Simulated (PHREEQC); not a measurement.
NaOH is added in steps, without added water, to 1 kg of water holding 1.1 mmol/kgw HF and 0.6 mmol/kgw (NH4)2SiF6, at 20 °C. Oxygen alone is held at its pressure in air (log pO2 = -0.68). CO2 from the air is kept out. The run lets Quartz precipitate or redissolve, and no other solid.

Base run: PHREEQC, ion-association model, wateq4f.dat. Each further column changes one thing. The table gives HF (mol/kgw).

| NaOH added (mol) | base | (NH4)2SiF6 from 0.0006 to 0.0003 mol/kgw | 8.4e-05 mol/kgw KCl added | temperature from 20 to 60 °C | no solid may form |
|---|---|---|---|---|---|
| 0 | 0.00131 | 0.00108 | 0.00131 | 0.00266 | ? |
| 0.00065 | 0.00110 | 0.000858 | 0.00110 | 0.00224 | 0.000933 |
| 0.0013 | 0.000902 | 0.000605 | 0.000902 | 0.00180 | 0.000723 |
| 0.001625 | 0.000806 | ? | 0.000805 | 0.00156 | 0.000628 |
| 0.002275 | 0.000615 | 1.93e-5 | 0.000615 | 0.00106 | 0.000459 |
| 0.002925 | 0.000386 | 4.25e-10 | 0.000386 | 0.000515 | 0.000295 |
| 0.003575 | 3.47e-8 | 6.21e-11 | 3.47e-8 | 9.34e-7 | ? |
| 0.004225 | 1.79e-9 | 2.57e-11 | 1.79e-9 | 4.86e-8 | 2.49e-9 |
| 0.004875 | 3.38e-10 | 1.59e-11 | 3.38e-10 | 8.85e-9 | 5.74e-10 |
| 0.0052 | 1.90e-10 | 1.34e-11 | 1.90e-10 | 4.75e-9 | 2.55e-10 |
| 0.00585 | 6.90e-11 | 1.01e-11 | 6.90e-11 | 1.75e-9 | 6.90e-11 |
| 0.0065 | 3.52e-11 | 8.14e-12 | 3.52e-11 | 9.75e-10 | 3.52e-11 |

**Question.** What belongs in the gaps?

**Answer.** 
- 0, no solid may form: 0.00115
- 0.001625, (NH4)2SiF6 from 0.0006 to 0.0003 mol/kgw: 0.000452
- 0.003575, no solid may form: 4.03e-8

SiF6-2 is the database's only silicon fluoride. At this temperature some constants are extrapolated from 25 °C, and those without enthalpy data are left unchanged. In at least one series the solution becomes supersaturated in solids that the run did not let form, among them Quartz. Solids allowed in the column '8.4e-05 mol/kgw KCl added': Quartz, Halite.
